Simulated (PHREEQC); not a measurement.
0.024 g of hydrous ferric oxide (600 m²/g; 0.2 weak and 0.005 strong sites per Fe, Dzombak-Morel constants, diffuse double layer) in 1 kg of water with 0.05 mol/kgw of an inert sodium salt and 2.8e-06 mol CdCl2, at 25 °C; the pH is set by adding NaOH or the inert anion's acid. O2 is buffered at 0.21 atm. No CO2 enters from the air. Nothing may precipitate in this run.

Model: ion-association model, wateq4f.dat, run in PHREEQC.

| pH | Cd sorbed (%) | surface charge σ (C/m²) | surface potential ψ (mV) |
|---|---|---|---|
| 3 | 0.0 | 0.357 | 169 |
| 3.38 | 0.0 | 0.342 | 167 |
| 4.12 | 0.0 | ? | 158 |
| 4.5 | 0.0 | ? | ? |
| 5.25 | 0.1 | ? | 127 |
| 5.62 | 0.6 | 0.119 | ? |
| 6.38 | 9.1 | 0.065 | 84 |
| 6.75 | 23.0 | ? | 68 |
| 7.5 | 53.5 | 0.018 | 34 |
| 7.88 | 72.7 | 0.008 | 15 |
| 8.62 | 97.6 | -0.011 | ? |
| 9 | 99.5 | -0.022 | -40 |

Task: What belongs in the gaps?

Result: 
- 4.12, surface charge σ (C/m²): 0.281
- 4.5, surface charge σ (C/m²): 0.238
- 4.5, surface potential ψ (mV): 149
- 5.25, surface charge σ (C/m²): 0.154
- 5.62, surface potential ψ (mV): 114
- 6.75, surface charge σ (C/m²): 0.046
- 8.62, surface potential ψ (mV): -21

The oxide is taken as insoluble; below pH 4 it would dissolve.
